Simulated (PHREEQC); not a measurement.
Part of a PHREEQC output (ion-association model, wateq4f.dat) (species under 1e-09 mol/kgw left out):

```
Initial solution 1.

-----------------------------Solution composition------------------------------

	Elements           Molality       Moles

	Mg                2.300e-02   2.300e-02
	S(6)              2.300e-02   2.300e-02

----------------------------Description of solution----------------------------

                                       pH  =   6.836      Charge balance
                                       pe  =   4.000
                        Activity of water  =   0.999
                 Ionic strength (mol/kgw)  =   5.490e-02
                       Mass of water (kg)  =   1.000e+00
                 Total alkalinity (eq/kg)  =   9.188e-16
                       Temperature (°C)  =  25.00
                  Electrical balance (eq)  =   2.486e-10
 Percent error, 100*(Cat-|An|)/(Cat+|An|)  =   0.00
                               Iterations  =   5
                                  Total H  = 1.110124e+02
                                  Total O  = 5.559822e+01

----------------------------Distribution of species----------------------------

                                               Log       Log       Log    mole V
   Species          Molality    Activity  Molality  Activity     Gamma  cm³/mol

   H+              1.717e-07   1.460e-07    -6.765    -6.836    -0.071      0.00
   OH-             8.513e-08   6.854e-08    -7.070    -7.164    -0.094     (0)
   H2O             5.551e+01   9.994e-01     1.744    -0.000     0.000     18.07
Mg            2.300e-02
   Mg+2            1.373e-02   6.496e-03    -1.862    -2.187    -0.325     (0)
   MgSO4           9.275e-03   9.393e-03    -2.033    -2.027     0.005     (0)
   MgOH+           1.940e-07   1.615e-07    -6.712    -6.792    -0.080     (0)
S(6)          2.300e-02
   SO4-2           1.373e-02   6.168e-03    -1.862    -2.210    -0.347     (0)
   MgSO4           9.275e-03   9.393e-03    -2.033    -2.027     0.005     (0)
   HSO4-           1.074e-07   8.753e-08    -6.969    -7.058    -0.089     (0)

------------------------------Saturation indices-------------------------------

  Phase               SI** log IAP   log K(298 K,   1 atm)

  Brucite          -5.36     11.48   16.84  Mg(OH)2
  Epsomite         -2.26     -4.40   -2.14  MgSO4:7H2O
  H2(g)           -21.67    -24.82   -3.15  H2
  H2O(g)           -1.51     -0.00    1.51  H2O
  O2(g)           -39.85    -42.74   -2.89  O2

**For a gas, SI = log10(fugacity). Fugacity = pressure * phi / 1 atm.
  For ideal gases, phi = 1.
```

**Question.** What share of the S does its main species hold, and what mean charge does dissolved S carry?

**Answer.** SO4-2 holds 60 % of the S; over all its species the charge per S is -1.19.

No solid was allowed to form. Rows of some solids may be left out of the saturation table. The pe isn't typed and stays at its default of 4, so the indices of metals, sulfur and redox gases mean little.
